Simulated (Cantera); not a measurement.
## Adiabatic ignition

An adiabatic, constant-volume homogeneous reactor starts with 4.39 % C2H4, 15.0 % O2, 80.6 % N2, equivalence ratio 0.88, at 1650 K and 1100000 Pa.

Computed with Cantera and GRI-Mech 3.0 (53 species, 325 reactions). GRI-Mech 3.0 was tuned for natural gas; its chemistry of ethylene as a main component is partial and can be far from experiment. Above 3000 K some thermodynamic fits are extrapolated.

```tsv
t (s)	T (K)	P (bar)	x C2H4	x O2	x H	x NO	x O
1.00e-6	1650	11.0	0.0439	0.150	1.73e-6	<1e-12	8.39e-7
2.51e-6	1858	12.6	0.0222	0.124	0.00122	9.44e-8	0.000591
6.31e-6	2997	20.6	<1e-12	0.0305	0.00368	0.000916	0.00604
1.58e-5	3048	20.8	<1e-12	0.0276	0.00287	0.00372	0.00488
3.98e-5	3038	20.8	<1e-12	0.0254	0.00280	0.00876	0.00454
0.000100	3027	20.7	<1e-12	0.0232	0.00274	0.0141	0.00419
0.000251	3024	20.7	<1e-12	0.0224	0.00271	0.0159	0.00407
0.000631	3023	20.7	<1e-12	0.0224	0.00271	0.0160	0.00406
0.00158	3023	20.7	<1e-12	0.0224	0.00271	0.0160	0.00406
0.00398	3023	20.7	<1e-12	0.0224	0.00271	0.0160	0.00406
0.0100	3023	20.7	<1e-12	0.0224	0.00271	0.0160	0.00406
0.0251	3023	20.7	<1e-12	0.0224	0.00271	0.0160	0.00406
0.0631	3023	20.7	<1e-12	0.0224	0.00271	0.0160	0.00406
0.158	3023	20.7	<1e-12	0.0224	0.00271	0.0160	0.00406
0.398	3023	20.7	<1e-12	0.0224	0.00271	0.0160	0.00406
1.00	3023	20.7	<1e-12	0.0224	0.00271	0.0160	0.00406
```
x: mole fraction; the columns are a selection and need not sum to one.

| Property | Value |
|---|---|
| time of steepest temperature rise | 2.90 µs |
| temperature at 1.00 s | 3023 K |
| equilibrium temperature | 3023 K |
| x(C2H4) at 1.00 s | <1e-12 (gas-phase equilibrium <1e-12) |
| x(O2) at 1.00 s | 0.0224 (gas-phase equilibrium 0.0224) |
| x(H) at 1.00 s | 0.00271 (gas-phase equilibrium 0.00271) |
